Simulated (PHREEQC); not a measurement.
Dissolve 5.8 mmol/kgw H2S, 4.2 mmol/kgw HCl and 0.31 mmol/kgw NaAsO2 at 25 °C. Closed to the air; pH follows from the charge balance.

All values are PHREEQC results (ion-association model, wateq4f.dat), not measurements.

* **pH**: 2.43
* **ionic strength**: 0.00430 mol/kgw
* **total alkalinity**: -3.89 meq/kg

```tsv
species	molality	activity	log γ
H2S	0.00518	0.00519	0.000
Cl-	0.00420	0.00391	-0.031
H+	0.00400	0.00375	-0.028
Na+	0.000310	0.000289	-0.030
As3S4(HS)2-	0.000103	9.58e-5	-0.030
AsS(OH)(HS)-	1.74e-6	1.63e-6	-0.030
HS-	1.70e-7	1.58e-7	-0.031
H3AsO3	1.58e-8	1.59e-8	0.000
```

This is a speciation only: nothing precipitates in the calculation. The solution is supersaturated, for example in As2S3(am), Orpiment (slow to form), so a real one may precipitate; this is no full list. The polysulfide entries of wateq4f.dat were taken out for this run.
